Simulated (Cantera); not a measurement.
A freely propagating, adiabatic, planar premixed flame of 6.54 % C2H4, 19.6 % O2, 73.9 % N2, equivalence ratio 1.0, unburnt at 425 K and 0.918 atm; mixture-averaged transport, grid criteria slope 0.08 and curve 0.16, no radiation.

Detailed kinetics in Cantera: GRI-Mech 3.0 (53 species, 325 reactions). GRI-Mech 3.0 was tuned for natural gas; its chemistry of ethylene as a main component is partial and can be far from experiment. Burning velocities carry a grid error of a few per cent, more on coarse grids.

Problem. Predict: laminar burning velocity; thermal thickness; peak x(CH2CO); peak x(CH4); peak x(CO); peak x(OH).

Solution. 
```
Property                     Value
------------------------  --------
laminar burning velocity  148 cm/s
thermal thickness         0.260 mm
peak x(CH2CO)              0.00270
peak x(CH4)                0.00149
peak x(CO)                  0.0836
peak x(OH)                  0.0106
```
